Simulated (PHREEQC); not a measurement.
Buffer: speciation

A solution holds 7.1 mmol/kgw NH4Cl, 0.57 mmol/kgw K2HPO4 and 130 mmol/kgw NaCl, at 15 °C. Closed to the air; pH follows from the charge balance.

All values are PHREEQC results (ion-association model, phreeqc.dat), not measurements.

Give the saturation index SI = log(IAP/K) of Sylvite (KCl), Halite (NaCl), before anything precipitates. Which could form?

Sylvite -4.91; Halite -3.55. All of them are undersaturated. (pH 7.71.)
